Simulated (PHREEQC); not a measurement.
PHREEQC input (ion-association model, wateq4f.dat):

```
SOLUTION 1
  temp 25
  units mol/kgw
  pH 7 charge
  S(6) 0.0066
  Al 0.0044
END
```

Output (species under 1e-08 mol/kgw left out):

```
Initial solution 1.

-----------------------------Solution composition------------------------------

	Elements           Molality       Moles

	Al                4.400e-03   4.400e-03
	S(6)              6.600e-03   6.600e-03

----------------------------Description of solution----------------------------

                                       pH  =   4.119      Charge balance
                                       pe  =   4.000
                        Activity of water  =   1.000
                 Ionic strength (mol/kgw)  =   1.289e-02
                       Mass of water (kg)  =   1.000e+00
                 Total alkalinity (eq/kg)  =  -4.337e-13
                       Temperature (°C)  =  25.00
                  Electrical balance (eq)  =  -2.652e-12
 Percent error, 100*(Cat-|An|)/(Cat+|An|)  =  -0.00
                               Iterations  =  11
                                  Total H  = 1.110126e+02
                                  Total O  = 5.553272e+01

----------------------------Distribution of species----------------------------

                                               Log       Log       Log    mole V
   Species          Molality    Activity  Molality  Activity     Gamma  cm³/mol

   H+              8.403e-05   7.604e-05    -4.076    -4.119    -0.043      0.00
   H2O             5.551e+01   9.999e-01     1.744    -0.000     0.000     18.07
Al            4.400e-03
   AlSO4+          3.055e-03   2.725e-03    -2.515    -2.565    -0.050     (0)
   Al+3            1.057e-03   4.306e-04    -2.976    -3.366    -0.390     (0)
   Al(SO4)2-       1.934e-04   1.725e-04    -3.714    -3.763    -0.050     (0)
   AlOH+2          8.766e-05   5.623e-05    -4.057    -4.250    -0.193     (0)
   Al(OH)2+        6.475e-06   5.795e-06    -5.189    -5.237    -0.048     (0)
   AlHSO4+2        2.913e-08   1.838e-08    -7.536    -7.736    -0.200     (0)
   Al(OH)3         1.119e-08   1.123e-08    -7.951    -7.950     0.001     (0)
S(6)          6.600e-03
   SO4-2           3.142e-03   2.002e-03    -2.503    -2.699    -0.196     (0)
   AlSO4+          3.055e-03   2.725e-03    -2.515    -2.565    -0.050     (0)
   Al(SO4)2-       1.934e-04   1.725e-04    -3.714    -3.763    -0.050     (0)
   HSO4-           1.659e-05   1.480e-05    -4.780    -4.830    -0.050     (0)
   AlHSO4+2        2.913e-08   1.838e-08    -7.536    -7.736    -0.200     (0)

------------------------------Saturation indices-------------------------------

  Phase               SI** log IAP   log K(298 K,   1 atm)

  Al(OH)3(a)       -1.81      8.99   10.80  Al(OH)3
  Basaluminite      2.33     25.03   22.70  Al4(OH)10SO4
  Boehmite          0.41      8.99    8.58  AlOOH
  Diaspore          2.11      8.99    6.88  AlOOH
  Gibbsite          0.88      8.99    8.11  Al(OH)3
  H2(g)           -16.24    -19.39   -3.15  H2
  H2O(g)           -1.51     -0.00    1.51  H2O
  Jurbanite         1.28     -1.95   -3.23  AlOHSO4
  O2(g)           -50.71    -53.60   -2.89  O2

**For a gas, SI = log10(fugacity). Fugacity = pressure * phi / 1 atm.
  For ideal gases, phi = 1.
```

This is a speciation only: nothing precipitates in the calculation. Saturation is exceeded, for instance for Basaluminite, Gibbsite (slow to form); the values hold only as long as no solid forms. Complexes and solids missing from the database can't appear. Rows of some solids may be left out of the saturation table. The pe isn't typed and stays at its default of 4, so the indices of metals, sulfur and redox gases mean little.
